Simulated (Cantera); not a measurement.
A closed system holds: 1 mol CHF3, 0.17 mol H2, held at 2798 K and 100000 Pa.

Cantera equilibrium calculation (NASA polynomials, part measured and part estimated; ideal gas, pure solids and liquids). Candidate condensed phases: C, C6H6, C7H8, C8H18; 95 gas species. The tables' values for C2F4 are old estimates; treat these amounts as uncertain. Gases not in the tables: C2F6 and larger saturated fluorocarbons. The numbers say what is thermodynamically allowed, not how fast it happens.

Base state: HF 0.605, CF2 0.226, F 0.114, CF4 0.0359, CF3 0.0110, CF 0.00835, H 0.000147, C2F2 6.85e-5 (mole fractions); condensed: C(graphite).

What changes in the equilibrium state with this change: H2 from 0.17 to 10 mol?


```csv
species,before,after
H2,3.28e-6,0.669
HF,0.605,0.242
H,0.000147,0.0664
CF2,0.226,1.76e-7
CF4,0.0359,<1e-9
CF3,0.0110,<1e-9
C2H2 (acetylene),1.09e-7,0.0222
F,0.114,0.000100
C4H2,1.50e-9,0.000306
CH3,<1e-9,7.30e-5
C2F2,6.85e-5,<1e-9
CH4,<1e-9,4.40e-5
C2H2 (vinylidene),<1e-9,4.23e-5
"C(graphite), mol",0.377,0.423
```
